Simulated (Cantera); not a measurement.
Predominance diagram of Fe at 1377 °C against the partial pressures of O₂ and S₂ (log10, bar). Cantera with NASA thermochemical tables; ideal gases at 1 bar, condensed phases pure. Candidates: Fe(γ), FeO(s), FeO(l), FeS(l), Fe₂O₃(s), Fe₃O₄(s). Only these pure phases compete in this equilibrium. FeO, FeS: taken at fixed stoichiometry.

Question: Which phase is stable at these pairs, and which metal-bearing vapour leads over it? (-5.5, -5); (-8.4, -7.5); (-9, -6.2); (-0.8, -15); (-6.6, -1.2); (-5.5, -13.8); (-7.2, -12.5)

Answer: 
```tsv
log p(O₂)	log p(S₂)	phase	chief vapour	log p (bar)
-5.5	-5	Fe₃O₄(s)	FeO	-8.2
-8.4	-7.5	FeO(l)	Fe	-6.6
-9	-6.2	FeO(l)	Fe	-6.3
-0.8	-15	Fe₂O₃(s)	FeO	-8.9
-6.6	-1.2	FeO(l)	Fe	-7.5
-5.5	-13.8	Fe₃O₄(s)	FeO	-8.2
-7.2	-12.5	FeO(l)	Fe	-7.2
```
